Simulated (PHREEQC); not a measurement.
PHREEQC input (ion-association model, phreeqc.dat):

```
SOLUTION 1
  temp 75
  units mol/kgw
  pH 7 charge
  P 0.0033
  K 0.0033
  S(6) 0.00041
  Na 0.00082
END
```

Output (species under 1e-10 mol/kgw left out):

```
Initial solution 1.

-----------------------------Solution composition------------------------------

	Elements           Molality       Moles

	K                 3.300e-03   3.300e-03
	Na                8.200e-04   8.200e-04
	P                 3.300e-03   3.300e-03
	S(6)              4.100e-04   4.100e-04

----------------------------Description of solution----------------------------

                                       pH  =   4.884      Charge balance
                                       pe  =   4.000
    Specific Conductance (µS/cm,  75°C)  = 1013
                        Density (g/cm³)  =   0.97520
                               Volume (L)  =   1.02596
                        Activity of water  =   1.000
                 Ionic strength (mol/kgw)  =   4.537e-03
                       Mass of water (kg)  =   1.000e+00
                 Total alkalinity (eq/kg)  =   3.592e-19
                       Temperature (°C)  =  75.00
                  Electrical balance (eq)  =   9.976e-16
 Percent error, 100*(Cat-|An|)/(Cat+|An|)  =   0.00
                               Iterations  =   9
                                  Total H  = 1.110190e+02
                                  Total O  = 5.552106e+01

----------------------------Distribution of species----------------------------

                                               Log       Log       Log    mole V
   Species          Molality    Activity  Molality  Activity     Gamma  cm³/mol

   H+              1.406e-05   1.307e-05    -4.852    -4.884    -0.032      0.00
   OH-             1.703e-08   1.570e-08    -7.769    -7.804    -0.035     -4.38
   H2O             5.551e+01   9.999e-01     1.744    -0.000     0.000     18.48
K             3.300e-03
   K+              3.286e-03   3.030e-03    -2.483    -2.518    -0.035      9.93
   KSO4-           1.394e-05   1.290e-05    -4.856    -4.890    -0.034     34.05
   KHPO4-          1.165e-07   1.078e-07    -6.934    -6.968    -0.034     35.57
Na            8.200e-04
   Na+             8.184e-04   7.561e-04    -3.087    -3.121    -0.034      0.05
   NaSO4-          1.542e-06   1.426e-06    -5.812    -5.846    -0.034     10.04
   NaHPO4-         2.906e-08   2.688e-08    -7.537    -7.571    -0.034     32.56
P             3.300e-03
   H2PO4-          3.265e-03   3.020e-03    -2.486    -2.520    -0.034     31.62
   HPO4-2          2.497e-05   1.824e-05    -4.603    -4.739    -0.137      3.47
   H3PO4           9.675e-06   9.685e-06    -5.014    -5.014     0.000     48.99
   KHPO4-          1.165e-07   1.078e-07    -6.934    -6.968    -0.034     35.57
   NaHPO4-         2.906e-08   2.688e-08    -7.537    -7.571    -0.034     32.56
S(6)          4.100e-04
   SO4-2           3.931e-04   2.869e-04    -3.405    -3.542    -0.137     15.54
   KSO4-           1.394e-05   1.290e-05    -4.856    -4.890    -0.034     34.05
   NaSO4-          1.542e-06   1.426e-06    -5.812    -5.846    -0.034     10.04
   HSO4-           1.405e-06   1.296e-06    -5.852    -5.887    -0.035     41.39

------------------------------Saturation indices-------------------------------

  Phase               SI** log IAP   log K(348 K,   1 atm)

  H2(g)           -17.97    -21.10   -3.13  H2
  H2O(g)           -0.42     -0.00    0.42  H2O
  O2(g)           -33.26    -36.36   -3.10  O2

**For a gas, SI = log10(fugacity). Fugacity = pressure * phi / 1 atm.
  For ideal gases, phi = 1.
```

This is a speciation only: nothing precipitates in the calculation. At this temperature some constants are extrapolated from 25 °C, and those without enthalpy data are left unchanged. Rows of some solids may be left out of the saturation table. The pe isn't typed and stays at its default of 4, so the indices of metals, sulfur and redox gases mean little. Solids whose constants lack an enthalpy keep their 25 °C log K in the table.
